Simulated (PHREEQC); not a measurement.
PHREEQC input (Pitzer model, pitzer.dat):

```
SOLUTION 1
  temp 6.7
  units mol/kgw
  pH 7 charge
  Na 0.0052
  Si 5.1e-07
END
```

Output (species under 1e-12 mol/kgw left out):

```
Initial solution 1.

-----------------------------Solution composition------------------------------

	Elements           Molality       Moles

	Na                5.200e-03   5.200e-03
	Si                5.100e-07   5.100e-07

----------------------------Description of solution----------------------------

                                       pH  =  12.344      Charge balance
                                       pe  =   4.000
    Specific Conductance (µS/cm,   7°C)  = 756
                        Density (g/cm³)  =   1.00016
                               Volume (L)  =   1.00004
                        Activity of water  =   1.000
                 Ionic strength (mol/kgw)  =   5.200e-03
                       Mass of water (kg)  =   1.000e+00
                 Total alkalinity (eq/kg)  =   5.200e-03
                       Temperature (°C)  =   6.70
                  Electrical balance (eq)  =   1.237e-15
 Percent error, 100*(Cat-|An|)/(Cat+|An|)  =   0.00
                               Iterations  =  13
                         Gamma iterations  =   2
                      Osmotic coefficient  =   0.97627
                         Density of water  =   0.99991
                                  Total H  = 1.110176e+02
                                  Total O  = 5.551142e+01

----------------------------Distribution of species----------------------------

                                                    MacInnes  MacInnes
                                MacInnes       Log       Log       Log    mole V
   Species          Molality    Activity  Molality  Activity     Gamma  cm³/mol

   OH-             5.199e-03   4.823e-03    -2.284    -2.317    -0.033     -5.29
   H2O             5.551e+01   9.998e-01     1.744    -0.000     0.000     18.02
Na            5.200e-03
   Na+             5.200e-03   4.827e-03    -2.284    -2.316    -0.032     -2.73
Si            5.100e-07
   H3SiO4-         4.826e-07   4.463e-07    -6.316    -6.350    -0.034     27.21
   H2SiO4-2        2.457e-08   1.775e-08    -7.610    -7.751    -0.141     (0)
   H4SiO4          2.812e-09   2.814e-09    -8.551    -8.551     0.000     54.14

------------------------------Saturation indices-------------------------------

  Phase               SI** log IAP   log K(279 K,   1 atm)

  Chalcedony       -4.77     -8.55   -3.78  SiO2
  H2O(g)           -2.01     -0.00    2.01  H2O
  Quartz           -4.28     -8.55   -4.27  SiO2
  SiO2(a)          -5.72     -8.55   -2.83  SiO2

**For a gas, SI = log10(fugacity). Fugacity = pressure * phi / 1 atm.
  For ideal gases, phi = 1.
```

No solid was allowed to form. Constants without temperature data keep their 25 °C values here. Rows of some solids may be left out of the saturation table. The pe isn't typed and stays at its default of 4, so the indices of metals, sulfur and redox gases mean little. Solids whose constants lack an enthalpy keep their 25 °C log K in the table.
